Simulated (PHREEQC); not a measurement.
Part of a PHREEQC output (ion-association model, phreeqc.dat) (species under 1e-09 mol/kgw left out):

```
Initial solution 1.

-----------------------------Solution composition------------------------------

	Elements           Molality       Moles

	F                 1.142e-01   1.142e-01
	N(-3)             3.100e-03   3.100e-03
	S(6)              4.700e-04   4.700e-04
	Si                1.800e-02   1.800e-02

----------------------------Description of solution----------------------------

                                       pH  =   1.548      Charge balance
                                       pe  =   4.000
    Specific Conductance (µS/cm,  25°C)  = 10326
                        Density (g/cm³)  =   0.99893
                               Volume (L)  =   1.00391
                        Activity of water  =   0.999
                 Ionic strength (mol/kgw)  =   5.431e-02
                       Mass of water (kg)  =   1.000e+00
                 Total alkalinity (eq/kg)  =  -1.120e-01
                       Temperature (°C)  =  25.00
                  Electrical balance (eq)  =  -2.307e-12
 Percent error, 100*(Cat-|An|)/(Cat+|An|)  =  -0.00
                               Iterations  =  12
                                  Total H  = 1.110669e+02
                                  Total O  = 5.550911e+01

----------------------------Distribution of species----------------------------

                                               Log       Log       Log    mole V
   Species          Molality    Activity  Molality  Activity     Gamma  cm³/mol

   H+              3.328e-02   2.830e-02    -1.478    -1.548    -0.070      0.00
   H2O             5.551e+01   9.989e-01     1.744    -0.000     0.000     18.07
F             1.142e-01
   SiF6-2          1.775e-02   8.041e-03    -1.751    -2.095    -0.344     43.33
   HF              7.480e-03   7.574e-03    -2.126    -2.121     0.005     12.50
   F-              2.214e-04   1.784e-04    -3.655    -3.749    -0.094     -1.13
   HF2-            6.351e-06   5.185e-06    -5.197    -5.285    -0.088     22.25
N(-3)         3.100e-03
   NH4+            3.097e-03   2.461e-03    -2.509    -2.609    -0.100     18.12
   NH4SO4-         3.243e-06   2.648e-06    -5.489    -5.577    -0.088     37.93
S(6)          4.700e-04
   HSO4-           2.815e-04   2.298e-04    -3.551    -3.639    -0.088     40.46
   SO4-2           1.853e-04   8.352e-05    -3.732    -4.078    -0.346     15.27
   NH4SO4-         3.243e-06   2.648e-06    -5.489    -5.577    -0.088     37.93
Si            1.800e-02
   SiF6-2          1.775e-02   8.041e-03    -1.751    -2.095    -0.344     43.33
   H4SiO4          2.523e-04   2.555e-04    -3.598    -3.593     0.005     52.08

------------------------------Saturation indices-------------------------------

  Phase               SI** log IAP   log K(298 K,   1 atm)

  Chalcedony       -0.04     -3.59   -3.55  SiO2
  H2(g)           -11.15    -14.25   -3.10  H2
  H2O(g)           -1.50     -0.00    1.50  H2O
  NH3(g)          -12.10    -10.30    1.80  NH3
  O2(g)           -61.00    -63.89   -2.89  O2
  Quartz            0.39     -3.59   -3.98  SiO2
  SiO2(a)          -0.88     -3.59   -2.71  SiO2

**For a gas, SI = log10(fugacity). Fugacity = pressure * phi / 1 atm.
  For ideal gases, phi = 1.
```

**Question.** What share of the Si does its main species hold, and what mean charge does dissolved Si carry?

**Answer.** SiF6-2 holds 99 % of the Si; over all its species the charge per Si is -1.97.

No solid was allowed to form. The solution is supersaturated, for example in Quartz (slow to form), so a real one may precipitate; this is no full list. Complexes and solids missing from the database can't appear. SiF6-2 is the database's only silicon fluoride. Rows of some solids may be left out of the saturation table. The pe isn't typed and stays at its default of 4, so the indices of metals, sulfur and redox gases mean little. The printed conductance leaves out ions that have no diffusion coefficient in the database.
